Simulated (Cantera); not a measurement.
A perfectly stirred reactor is fed with C2H4 : O2 : N2 = 1.5 : 5.08 : 37.1 (molar parts), equivalence ratio 0.89, at 4.70 bar; it is adiabatic with a 675 K inlet, and is followed from long to short residence time, starting on the burning branch (τ in s: 0.086, 0.038, 0.017, 0.0074, 0.0033, 0.0015, 0.00064, 0.00029, 0.00013, 5.6e-05).

Computed with Cantera and GRI-Mech 3.0 (53 species, 325 reactions). GRI-Mech 3.0 was tuned for natural gas; its chemistry of ethylene as a main component is partial and can be far from experiment.

Q: Predict: blow-out, bracketed by the residence times tried; x(C2H4) at τ = 86.0 ms; x(O2) at τ = 86.0 ms; x(C2H2) at τ = 86.0 ms; x(CH2) at τ = 86.0 ms; x(C2H4) at τ = 1.50 ms; x(O2) at τ = 1.50 ms; x(C2H2) at τ = 1.50 ms; x(CH2) at τ = 1.50 ms.

A: 
```json
{
 "blow_out_bracketed_by_the_residence_times_tried": "burning at 56.0 µs, the shortest tried",
 "x(C2H4) at τ = 86.0 ms": "2.34e-6",
 "x(O2) at τ = 86.0 ms": "0.0135",
 "x(C2H2) at τ = 86.0 ms": "3.35e-6",
 "x(CH2) at τ = 86.0 ms": "2.05e-8",
 "x(C2H4) at τ = 1.50 ms": "3.14e-5",
 "x(O2) at τ = 1.50 ms": "0.0162",
 "x(C2H2) at τ = 1.50 ms": "1.62e-5",
 "x(CH2) at τ = 1.50 ms": "7.31e-7"
}
```
